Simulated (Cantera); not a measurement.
Equilibrium for silicon carbide growth: CH3SiH3 + C2H2 + H2

Input: 1 mol CH3SiH3, a varied amount of C2H2, 2000 mol H2, at 0.0820 bar.

Method: chemical equilibrium by Gibbs-energy minimisation in Cantera with the NASA 1993 tables (ideal gas, pure condensed phases). Candidate condensed phases: C, C6H6, C7H8, C8H18, Si, SiC; 87 gas species. The feed counts by its element totals alone. The numbers say what is thermodynamically allowed, not how fast it happens.

Problem. Map the stable condensed phases over T = 1052, 1152, 1252, 1352, 1452, 1552, 1652, 1752, 1852 °C and n(C2H2) in mol = 0.1, 0.15, 0.23, 0.34, 0.52, 0.77, 1.2.

Solution. 
```
T in °C \ n(C2H2) in mol
          0.1 0.15 0.23 0.34 0.52 0.77  1.2
   1852     A    A    A    A    B    B    B
   1752     B    B    B    B    B    B    B
   1652     B    B    B    B    B    B    C
   1552     B    B    B    B    C    C    C
   1452     B    B    B    C    C    C    C
   1352     B    B    C    C    C    C    C
   1252     B    B    C    C    C    C    C
   1152     B    B    B    C    C    C    C
   1052     B    B    B    B    B    C    C
```
A: gas only; B: SiC; C: C + SiC.
